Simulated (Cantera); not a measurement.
Gas-phase reforming

An isothermal, constant-pressure homogeneous reactor starts with 60.5 % CH₄, 23.0 % CO₂, 15.1 % H₂, 1.33 % N₂, at 1598 K and 1.00 atm.

Cantera simulation using GRI-Mech 3.0 (53 species, 325 reactions); the numbers are that mechanism's predictions, not measurements. GRI-Mech 3.0 stops at C3 and has no aromatics, soot or wall deposition, so with more carbon than oxygen in the feed, carbon stays in small species such as C2H2 where larger ones or solid carbon would form.

```
t (s)      x CH₄    x CO₂   x H₂      x H    x C₂H₂
--------  ------  -------  -----  -------  --------
6.00e-6    0.605    0.230  0.151  4.86e-7    <1e-12
1.97e-5    0.605    0.230  0.151  1.25e-6  7.34e-11
6.45e-5    0.605    0.230  0.151  3.25e-6   1.21e-8
0.000212   0.604    0.230  0.152  5.45e-6   1.08e-6
0.000694   0.600    0.229  0.154  7.66e-6   4.52e-5
0.00228    0.586    0.227  0.163  9.71e-6   0.00122
0.00747    0.535    0.216  0.200  1.17e-5    0.0129
0.0245     0.416    0.182  0.285  1.62e-5    0.0516
0.0803     0.241    0.108  0.385  2.30e-5     0.107
0.263     0.0959   0.0247  0.451  3.15e-5     0.147
0.864     0.0524   0.0115  0.506  3.77e-5     0.142
2.83      0.0476  0.00694  0.551  3.95e-5     0.113
9.30      0.0436  0.00179  0.590  4.09e-5    0.0881
30.5      0.0422  4.09e-5  0.601  4.13e-5    0.0807
100       0.0422  2.88e-7  0.602  4.13e-5    0.0805
```
x: mole fraction; the columns are a selection and need not sum to one.

Equilibrium at this temperature and pressure: CH₄ 0.0413, CO₂ 2.96e-7, H₂ 0.602, H 4.13e-5, C₂H₂ 0.0768 (gas phase only).
